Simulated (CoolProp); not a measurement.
The fluid at 441.04 K and 0.322 MPa (stagnation) flows isentropically through a choked orifice. The same conditions are run with several fluids, on thermodynamics alone (safety and materials aside).

The numbers come from the reference Helmholtz-energy equation of state of each fluid (1,2-dichloroethane: Thol 2015; diethyl ether: Thol 2014; propane: Lemmon 2009; CHF3 (R23): Penoncello 2003; c-C4F8 (RC318): Platzer 1990) in CoolProp. The equations of Platzer and Polt are older, rougher fits.

| fluid | throat to inlet pressure ratio | mass flux (kg/(m² s)) | throat temperature (K) |
|---|---|---|---|
| 1,2-dichloroethane | 0.590 | 1070 | 419.8 |
| diethyl ether | 0.598 | 906 | 428.1 |
| propane | 0.587 | 703 | 421.5 |
| CHF3 (R23) | 0.573 | 901 | 409.6 |
| c-C4F8 (RC318) | 0.599 | 1480 | 431.0 |
